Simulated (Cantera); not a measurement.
**Fluorocarbon and chlorocarbon gases: C2F6 + H2**

Charge: 1 mol C2F6, 0.25 mol H2, at 2275 K and 1000 Pa.

These are equilibrium values from Cantera (NASA tables, ideal gas, pure condensed phases), not measurements of a reactor. Candidate condensed phases: C, C6H6, C7H8, C8H18; 95 gas species. The feed counts by its element totals alone. Gases not in the tables: C2F6 and larger saturated fluorocarbons. Rates play no part.

```
Property            Value
--------------  ---------
x(CF2)              0.370
x(F)                0.241
x(CF4)              0.204
x(HF)               0.168
x(CF3)             0.0142
x(CF)             0.00366
x(C2F2)           1.39e-5
x(C2F4)           9.09e-6
x(H)              5.51e-6
n(C(graphite))  0.234 mol
gas amount      2.985 mol
```
